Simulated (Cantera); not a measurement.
Standard-state values (1 bar) from the NASA 1993 polynomials, evaluated with Cantera. Values are per mole of reaction as written; species without (g) are pure solids or liquids, kept so even where they would boil at 1 bar. VN, VO: taken at fixed stoichiometry.

5 H2(g) + 2 N2O(g) + 4 VO2(g) = 5 H2O2(g) + 4 VN, with ΔH° = -782.9 kJ and ΔS° = -833.0 J/K at 300 K.

Q: How far is the shortcut ΔG° ≈ ΔH°(300 K) − T·ΔS°(300 K) from the full temperature-dependent value at 1275, 1325, 1375, 1425, 1475, 1525, 1575, 1625 K?

A: 
| T (K) | shortcut (kJ) | full (kJ) | difference (kJ) | difference in log10 K |
|---|---|---|---|---|
| 1275 | 279.2 | 280.5 | -1.3 | 0.05 |
| 1325 | 320.8 | 321.3 | -0.5 | 0.02 |
| 1375 | 362.5 | 361.9 | 0.5 | -0.02 |
| 1425 | 404.1 | 402.5 | 1.6 | -0.06 |
| 1475 | 445.8 | 442.9 | 2.8 | -0.10 |
| 1525 | 487.4 | 483.2 | 4.2 | -0.14 |
| 1575 | 529.0 | 523.4 | 5.7 | -0.19 |
| 1625 | 570.7 | 563.4 | 7.3 | -0.23 |
The shortcut ignores the heat-capacity change of the reaction.
